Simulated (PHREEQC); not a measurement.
Make-up at 29 °C: 0.001 mol/kgw FeSO4, 0.036 mol/kgw CuCl2, 0.041 mol/kgw HCl and 0.017 mol/kgw NaCl. Closed to the air; pH follows from the charge balance.

All values are PHREEQC results (ion-association model, phreeqc.dat), not measurements.

**Question.** Give the saturation index SI = log(IAP/K) of Halite (NaCl), Melanterite (FeSO4:7H2O), before anything precipitates. Which could form?

**Answer.** Halite -4.50; Melanterite -5.34. All of them are undersaturated. (pH 1.49.)

A positive SI says that a solid can form, not how fast.
